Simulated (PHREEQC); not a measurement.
Part of a PHREEQC output (ion-association model, wateq4f.dat) (species under 1e-09 mol/kgw left out):

```
Initial solution 1.

-----------------------------Solution composition------------------------------

	Elements           Molality       Moles

	Cl                2.500e-01   2.500e-01
	Li                2.500e-01   2.500e-01
	N(-3)             4.600e-04   4.600e-04

----------------------------Description of solution----------------------------

                                       pH  =   8.917      Charge balance
                                       pe  =   4.000
                        Activity of water  =   0.991
                 Ionic strength (mol/kgw)  =   2.501e-01
                       Mass of water (kg)  =   1.000e+00
                 Total alkalinity (eq/kg)  =   4.600e-04
                       Temperature (°C)  =  60.00
                  Electrical balance (eq)  =  -1.551e-16
 Percent error, 100*(Cat-|An|)/(Cat+|An|)  =  -0.00
                               Iterations  =   8
                                  Total H  = 1.110140e+02
                                  Total O  = 5.550633e+01

----------------------------Distribution of species----------------------------

                                               Log       Log       Log    mole V
   Species          Molality    Activity  Molality  Activity     Gamma  cm³/mol

   OH-             1.129e-04   7.595e-05    -3.947    -4.119    -0.172     (0)
   H+              1.557e-09   1.212e-09    -8.808    -8.917    -0.109      0.00
   H2O             5.551e+01   9.915e-01     1.744    -0.004     0.000     18.32
Cl            2.500e-01
   Cl-             2.500e-01   1.696e-01    -0.602    -0.771    -0.168     (0)
Li            2.500e-01
   Li+             2.500e-01   1.827e-01    -0.602    -0.738    -0.136     (0)
N(-3)         4.600e-04
   NH3             3.471e-04   3.471e-04    -3.460    -3.460     0.000     (0)
   NH4+            1.129e-04   8.160e-05    -3.947    -4.088    -0.141     (0)

------------------------------Saturation indices-------------------------------

  Phase               SI** log IAP   log K(333 K,   1 atm)

  H2(g)           -25.83    -29.12   -3.29  H2
  H2O(g)           -0.70     -0.00    0.70  H2O
  NH3(g)           -4.60     -3.46    1.14  NH3
  O2(g)           -20.98    -24.04   -3.06  O2

**For a gas, SI = log10(fugacity). Fugacity = pressure * phi / 1 atm.
  For ideal gases, phi = 1.
```

### Question
What share of the N does its main species hold, and what mean charge does dissolved N carry?

### Answer
NH3 holds 75 % of the N; over all its species the charge per N is 0.25.

Precipitation was switched off in this run. At this temperature some constants are extrapolated from 25 °C, and those without enthalpy data are left unchanged. Rows of some solids may be left out of the saturation table. The pe isn't typed and stays at its default of 4, so the indices of metals, sulfur and redox gases mean little. Solids whose constants lack an enthalpy keep their 25 °C log K in the table.
